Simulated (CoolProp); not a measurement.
A single-stage vapour-compression cycle with isopentane: evaporating at 256.15 K (dew point), condensing at 292.15 K (bubble point), superheat 10 K, subcooling 0 K, compressor efficiency 0.8, no pressure losses. Each further row changes one setting.

Computed with CoolProp (reference Helmholtz-energy equation of state, Lemmon 2006). It is a short technical equation, of lower accuracy than the large ones.

| case | cooling COP | pressure ratio | discharge temperature (K) | refrigerating effect (kJ/kg) | volumetric capacity (kJ/m³) |
|---|---|---|---|---|---|
| as stated | 5.04 | 4.73 | 306.7 | 313 | 161 |
| evaporating temperature 261.15 K | 6.08 | 3.70 | 305.4 | 320 | 207 |
| condensing temperature 287.15 K | 5.98 | 3.91 | 301.7 | 324 | 167 |
| subcooling 5 K | 5.22 | 4.73 | 306.7 | 324 | 167 |
| superheat 20 K | 5.09 | 4.73 | 316.8 | 328 | 162 |
| compressor efficiency 0.7 | 4.41 | 4.73 | 311.8 | 313 | 161 |
